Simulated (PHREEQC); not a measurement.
PHREEQC input (ion-association model, phreeqc.dat):

```
SOLUTION 1
  temp 25
  units mmol/kgw
  pH 7 charge
  B 20
  P 13
  K 33.6
  Cl 7.6
END
```

Output (species under 1e-10 mol/kgw left out):

```
Initial solution 1.

-----------------------------Solution composition------------------------------

	Elements           Molality       Moles

	B                 2.000e-02   2.000e-02
	Cl                7.600e-03   7.600e-03
	K                 3.360e-02   3.360e-02
	P                 1.300e-02   1.300e-02

----------------------------Description of solution----------------------------

                                       pH  =   7.951      Charge balance
                                       pe  =   4.000
    Specific Conductance (µS/cm,  25°C)  = 3595
                        Density (g/cm³)  =   0.99978
                               Volume (L)  =   1.00428
                        Activity of water  =   0.999
                 Ionic strength (mol/kgw)  =   4.472e-02
                       Mass of water (kg)  =   1.000e+00
                 Total alkalinity (eq/kg)  =   1.300e-02
                       Temperature (°C)  =  25.00
                  Electrical balance (eq)  =  -7.556e-13
 Percent error, 100*(Cat-|An|)/(Cat+|An|)  =  -0.00
                               Iterations  =   7
                                  Total H  = 1.110854e+02
                                  Total O  = 5.561822e+01

----------------------------Distribution of species----------------------------

                                               Log       Log       Log    mole V
   Species          Molality    Activity  Molality  Activity     Gamma  cm³/mol

   OH-             1.103e-06   9.036e-07    -5.957    -6.044    -0.087     -3.89
   H+              1.303e-08   1.119e-08    -7.885    -7.951    -0.066      0.00
   H2O             5.551e+01   9.987e-01     1.744    -0.001     0.000     18.07
B             2.000e-02
   H3BO3           1.882e-02   1.901e-02    -1.725    -1.721     0.004     39.23
   H2BO3-          1.182e-03   9.779e-04    -2.928    -3.010    -0.082     (0)
Cl            7.600e-03
   Cl-             7.600e-03   6.244e-03    -2.119    -2.205    -0.085     18.24
K             3.360e-02
   K+              3.325e-02   2.727e-02    -1.478    -1.564    -0.086      9.16
   KHPO4-          3.494e-04   2.917e-04    -3.457    -3.535    -0.078     38.33
P             1.300e-02
   HPO4-2          1.147e-02   5.485e-03    -1.941    -2.261    -0.320      7.39
   H2PO4-          1.184e-03   9.884e-04    -2.927    -3.005    -0.078     33.43
   KHPO4-          3.494e-04   2.917e-04    -3.457    -3.535    -0.078     38.33
   PO4-3           1.271e-06   2.210e-07    -5.896    -6.656    -0.760    -21.76
   H3PO4           1.611e-09   1.628e-09    -8.793    -8.788     0.004     47.41

------------------------------Saturation indices-------------------------------

  Phase               SI** log IAP   log K(298 K,   1 atm)

  H2(g)           -23.95    -27.05   -3.10  H2
  H2O(g)           -1.50     -0.00    1.50  H2O
  O2(g)           -35.38    -38.28   -2.89  O2
  Sylvite          -4.67     -3.77    0.90  KCl

**For a gas, SI = log10(fugacity). Fugacity = pressure * phi / 1 atm.
  For ideal gases, phi = 1.
```

Precipitation was switched off in this run. Species that the database lacks are ignored. Rows of some solids may be left out of the saturation table. The pe isn't typed and stays at its default of 4, so the indices of metals, sulfur and redox gases mean little. The printed conductance leaves out ions that have no diffusion coefficient in the database.
